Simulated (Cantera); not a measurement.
A closed system holds: 1 mol Ti(NMe₂)₄, 1.5 mol NH₃, held at 1698.15 K and 0.133 bar.

These are equilibrium values from Cantera (NASA tables, ideal gas, pure condensed phases), not measurements of a reactor. Candidate condensed phases: C, C₆H₆, C₇H₈, C₈H₁₈, Ti, TiC, TiN; 93 gas species. The feed counts by its element totals alone. TiC: taken at fixed stoichiometry. Rates play no part.

**Question.** What is the equilibrium state?

**Answer.** 
| Property | Value |
|---|---|
| x(H₂) | 0.837 |
| x(N₂) | 0.161 |
| x(HCN) | 0.00133 |
| x(H) | 0.000363 |
| x(CH₄) | 0.000103 |
| x(C₂H₂ (acetylene)) | 6.04e-5 |
| x(HNC) | 3.96e-5 |
| x(NH₃) | 1.50e-6 |
| n(C(graphite)) | 6.97 mol |
| n(TiC(s)) | 1.00 mol |
| gas amount | 17.00 mol |
| log10 activity of Ti(β) (absent) | -5.01 |
